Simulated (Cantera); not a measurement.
Dilute partial oxidation

A perfectly stirred reactor is fed with C2H6 : O2 : N2 = 0.0022 : 0.0037 : 1 (molar parts), at 750 Torr; it is held at 1125 K, and followed from long to short residence time.

Computed with Cantera and GRI-Mech 3.0 (53 species, 325 reactions).

| τ (s) | x C2H6 | x O2 | x H2 | x CO2 | x H2O2 |
|---|---|---|---|---|---|
| 9.1 | 1.82e-5 | 0.000202 | 0.00272 | 0.000633 | 5.28e-10 |
| 3.9 | 2.89e-5 | 0.000310 | 0.00263 | 0.000548 | 9.62e-10 |
| 1.7 | 4.66e-5 | 0.000478 | 0.00254 | 0.000464 | 1.88e-9 |
| 0.72 | 7.84e-5 | 0.000749 | 0.00244 | 0.000368 | 4.17e-9 |
| 0.31 | 0.000134 | 0.00113 | 0.00230 | 0.000265 | 1.01e-8 |
| 0.13 | 0.000236 | 0.00165 | 0.00209 | 0.000162 | 2.68e-8 |
| 0.057 | 0.000410 | 0.00224 | 0.00177 | 8.08e-5 | 6.69e-8 |
| 0.024 | 0.000745 | 0.00287 | 0.00128 | 2.57e-5 | 1.56e-7 |
| 0.010 | 0.00130 | 0.00337 | 0.000699 | 4.11e-6 | 2.70e-7 |
| 0.0045 | 0.00180 | 0.00359 | 0.000285 | 4.99e-7 | 3.00e-7 |
x: mole fraction; the columns are a selection and need not sum to one.
